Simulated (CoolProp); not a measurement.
A single-stage vapour-compression cycle with CHF3 (R23): evaporating at 203.15 K (dew point), condensing at 227.15 K (bubble point), superheat 10 K, subcooling 5 K, compressor efficiency 0.75, no pressure losses. Each further row changes one setting.

Values from CoolProp's reference Helmholtz-energy equation of state, Penoncello 2003.

| case | cooling COP | pressure ratio | discharge temperature (K) | refrigerating effect (kJ/kg) | volumetric capacity (kJ/m³) |
|---|---|---|---|---|---|
| as stated | 5.65 | 2.90 | 273.4 | 212 | 1710 |
| evaporating temperature 208.15 K | 7.48 | 2.27 | … | 214 | 2180 |
| condensing temperature 222.15 K | … | 2.37 | 261.5 | 218 | 1760 |
| subcooling 10 K | 5.83 | 2.90 | 273.4 | 218 | 1760 |
| superheat 20 K | 5.53 | 2.90 | 285.3 | 219 | … |
| compressor efficiency 0.65 | 4.90 | 2.90 | 280.9 | 212 | 1710 |

Question: Some entries are withheld; supply them.

Answer: 
- evaporating temperature 208.15 K, discharge temperature (K): 264.5
- condensing temperature 222.15 K, cooling COP: 7.31
- superheat 20 K, volumetric capacity (kJ/m³): 1670
